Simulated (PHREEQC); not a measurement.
PHREEQC input (ion-association model, wateq4f.dat):

```
SOLUTION 1
  temp 25
  units mol/kgw
  pH 7 charge
  F 0.0704
  Si 0.0014
  N(-3) 0.0028
END
```

Output (species under 1e-10 mol/kgw left out):

```
Initial solution 1.

-----------------------------Solution composition------------------------------

	Elements           Molality       Moles

	F                 7.040e-02   7.040e-02
	N(-3)             2.800e-03   2.800e-03
	Si                1.400e-03   1.400e-03

----------------------------Description of solution----------------------------

                                       pH  =   2.227      Charge balance
                                       pe  =   4.000
                        Activity of water  =   0.999
                 Ionic strength (mol/kgw)  =   1.071e-02
                       Mass of water (kg)  =   1.000e+00
                 Total alkalinity (eq/kg)  =  -6.760e-02
                       Temperature (°C)  =  25.00
                  Electrical balance (eq)  =  -6.426e-12
 Percent error, 100*(Cat-|An|)/(Cat+|An|)  =  -0.00
                               Iterations  =  14
                                  Total H  = 1.110856e+02
                                  Total O  = 5.550622e+01

----------------------------Distribution of species----------------------------

                                               Log       Log       Log    mole V
   Species          Molality    Activity  Molality  Activity     Gamma  cm³/mol

   H+              6.511e-03   5.932e-03    -2.186    -2.227    -0.040      0.00
   H2O             5.551e+01   9.989e-01     1.744    -0.000     0.000     18.07
F             7.040e-02
   HF              4.429e-02   4.440e-02    -1.354    -1.353     0.001     (0)
   F-              5.563e-03   4.991e-03    -2.255    -2.302    -0.047     (0)
   H2F2            5.125e-03   5.138e-03    -2.290    -2.289     0.001     (0)
   SiF6-2          1.400e-03   9.240e-04    -2.854    -3.034    -0.180     (0)
   HF2-            9.478e-04   8.502e-04    -3.023    -3.070    -0.047     (0)
N(-3)         2.800e-03
   NH4+            2.800e-03   2.517e-03    -2.553    -2.599    -0.046     (0)
   NH3             2.418e-10   2.418e-10    -9.616    -9.616     0.000     (0)
Si            1.400e-03
   SiF6-2          1.400e-03   9.240e-04    -2.854    -3.034    -0.180     (0)

------------------------------Saturation indices-------------------------------

  Phase               SI** log IAP   log K(298 K,   1 atm)

  Chalcedony       -6.95    -10.50   -3.55  SiO2
  Cristobalite     -6.91    -10.50   -3.59  SiO2
  H2(g)           -12.45    -15.60   -3.15  H2
  H2O(g)           -1.51     -0.00    1.51  H2O
  NH3(g)          -11.39     -9.62    1.77  NH3
  O2(g)           -58.28    -61.17   -2.89  O2
  Quartz           -6.52    -10.50   -3.98  SiO2
  Silicagel        -7.48    -10.50   -3.02  SiO2
  SiO2(a)          -7.79    -10.50   -2.71  SiO2

**For a gas, SI = log10(fugacity). Fugacity = pressure * phi / 1 atm.
  For ideal gases, phi = 1.
```

Precipitation was switched off in this run. wateq4f.dat counts part of the HF as a dimer, H2F2, which phreeqc.dat doesn't know; its constant is uncertain. SiF6-2 is the database's only silicon fluoride. Rows of some solids may be left out of the saturation table. The pe isn't typed and stays at its default of 4, so the indices of metals, sulfur and redox gases mean little.
